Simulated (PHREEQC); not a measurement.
A PHREEQC input (ion-association model, phreeqc.dat):

```
SOLUTION 1
  temp 76
  units mg/kgw
  pH 12.5
  pe 0.6
  Na 4030
  K 80
  Ca 7.55
  Mg 475
  Cl 4600
  S(6) 3960 as SO4
  Alkalinity 0.00584 as HCO3
  Sr 2.65
  Br 314
END
USE solution 1
EQUILIBRIUM_PHASES 1
  Celestite 0 0
  Quartz 0 0.5
  CO2(g) -2 10
END
```

It stops with these messages:

```
WARNING: Maximum iterations exceeded, 100
WARNING: Maximum iterations exceeded, 100
WARNING: The program has failed to converge to a numerical solution.
ERROR:           Alkalinity has not converged. Total: 9.570774e-08	Calculated: 1.194707e+00	Residual: -1.194707e+00
ERROR: Is non-carbonate alkalinity greater than total alkalinity?
ERROR:                   Br has not converged. Total: 3.929716e-03	Calculated: 4.453176e-03	Residual: -5.234601e-04
ERROR:                   Ca has not converged. Total: 1.883733e-04	Calculated: 7.760473e-05	Residual: 1.107685e-04
ERROR:                   Cl has not converged. Total: 1.297492e-01	Calculated: 1.421176e-01	Residual: -1.236840e-02
ERROR:                    K has not converged. Total: 2.045931e-03	Calculated: 1.467978e-03	Residual: 5.779528e-04
ERROR:                   Mg has not converged. Total: 1.953768e-02	Calculated: 2.004867e-02	Residual: -5.109933e-04
ERROR:                   Na has not converged. Total: 1.752951e-01	Calculated: 1.427723e-01	Residual: 3.252288e-02
ERROR:                 S(6) has not converged. Total: 4.122252e-02	Calculated: 1.589422e-02	Residual: 2.532830e-02
ERROR:                   Sr has not converged. Total: 3.024424e-05	Calculated: 1.013975e-05	Residual: 2.010449e-05
ERROR:                   Mu Ionic strength has not converged. 	Residual: -7.773709e-02
ERROR:               A(H2O) Activity of water has not converged. 	Residual: 2.549063e-02
ERROR: Model failed to converge for initial solution  1.
```

Question: Why does the run stop?

Answer: The fault: pH typed as 12.5 with the alkalinity kept. The line should read `pH 6.23` where the input has `pH 12.5`. With the mend the run ends at pH 5.32 and ionic strength 0.221 mol/kgw.
